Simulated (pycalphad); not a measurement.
All values are pycalphad results on the COST 507 light-alloy database (1999) (1 atm), not direct measurements. No gas phase is included, though pure Mg would boil below 1650 K. These are 1990s assessments: newer ones move some temperatures and phases. Kinetics are ignored, which matters at the lower temperatures.

Question: How does the equilibrium phase assembly of Mg-0.3229Si-5.844Cu (wt.%) change on cooling from 1650 K to 350 K?

Answer: 
| T (K) | phases above | phases below |
|---|---|---|
| 901.6 | liquid | hcp + liquid |
| 795.3 | hcp + liquid | hcp + liquid + MG2SI |
| 751.5 | hcp + liquid + MG2SI | CUMG2 + hcp + MG2SI |
Changes were sought between steps of 50 K, so a narrower field can be missed.

Database names, with the compositions (at.%) that they take in these runs: CUMG2: Mg 67 Cu 33; MG2SI: Mg 67 Si 33.
